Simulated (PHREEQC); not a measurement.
Consider water at 25 °C with 0.00044 mol NH4HF2, 1.4e-05 mol (NH4)2SiF6 and 0.00059 mol H3PO4 per kg of water. Closed to the air; pH follows from the charge balance.

Computed with PHREEQC (ion-association model, phreeqc.dat).

Question: Give the saturation index SI = log(IAP/K) of Chalcedony (SiO2), SiO2(a) (SiO2), before anything precipitates. Which could form?

Answer: Chalcedony -1.30; SiO2(a) -2.14. All of them are undersaturated. (pH 3.24.)

SiF6-2 is the database's only silicon fluoride.
